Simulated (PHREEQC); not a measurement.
Predominance of As at 25 °C: total As 6e-08 mol/kgw, Cl 0.017, in an inert sodium salt; pH is set by adding NaOH or an inert acid, and the ionic strength runs from 0.052 to 0.19 mol/kgw over the map. No CO2 enters from the air. The second axis is pe, inside the stability field of water, with full redox equilibrium. The run lets Arsenolite, As_native precipitate or redissolve, and no other solid.  Each point names the form that holds most of the As.

The numbers come from PHREEQC with the ion-association model, wateq4f.dat.

Q: Which form predominates at each of these points? (1) pH 13, pe -7 (Eh -0.41 V); (2) pH 13, pe -5.5 (Eh -0.33 V); (3) pH 8, pe 6.5 (Eh 0.38 V); (4) pH 10, pe 3.5 (Eh 0.21 V); (5) pH 5, pe 8 (Eh 0.47 V); (6) pH 4, pe 6.5 (Eh 0.38 V).

A: (1) AsO4-3; (2) AsO4-3; (3) HAsO4-2; (4) HAsO4-2; (5) H2AsO4-; (6) H2AsO4-.

Phases and species missing from the database can't appear, and slow reactions may keep a real system off this map.  Bromine and chlorine redox is not in the database.
